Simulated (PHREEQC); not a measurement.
Predominance of Fe at 25 °C: total Fe 0.0001 mol/kgw, in an inert sodium salt; pH is set by adding NaOH or an inert acid, and the ionic strength runs from 0.0013 to 0.32 mol/kgw over the map. No CO2 enters from the air. The second axis is log10 of total P in mol/kgw; Fe is present as Fe(3), under 0.21 atm of O2. Only these solids could form: Goethite, Strengite.  Each point names the form that holds most of the Fe.

Model: ion-association model, wateq4f.dat, run in PHREEQC.

```
log total P | pH from 1 to 9 in steps of 0.5
  -1.2 | c  c  b  b  b  b  b  b  a  a  a  a  a  a  a  a  a
  -1.7 | c  c  b  b  b  b  b  a  a  a  a  a  a  a  a  a  a
  -2.2 | c  c  b  b  b  b  a  a  a  a  a  a  a  a  a  a  a
  -2.7 | c  c  b  b  b  a  a  a  a  a  a  a  a  a  a  a  a
  -3.2 | c  c  b  a  a  a  a  a  a  a  a  a  a  a  a  a  a
  -3.7 | c  c  a  a  a  a  a  a  a  a  a  a  a  a  a  a  a
  -4.2 | d  a  a  a  a  a  a  a  a  a  a  a  a  a  a  a  a
  -4.7 | d  a  a  a  a  a  a  a  a  a  a  a  a  a  a  a  a
  -5.2 | d  a  a  a  a  a  a  a  a  a  a  a  a  a  a  a  a
  -5.7 | d  a  a  a  a  a  a  a  a  a  a  a  a  a  a  a  a
  -6.2 | d  a  a  a  a  a  a  a  a  a  a  a  a  a  a  a  a
  -6.7 | d  a  a  a  a  a  a  a  a  a  a  a  a  a  a  a  a
  -7.2 | d  a  a  a  a  a  a  a  a  a  a  a  a  a  a  a  a
```

Key: a = Goethite (solid), b = Strengite (solid), c = FeH2PO4+2, d = Fe+3.

Phases and species missing from the database can't appear, and slow reactions may keep a real system off this map. H3PO4, which wateq4f.dat lacks, is added to it with the constant of phreeqc.dat.
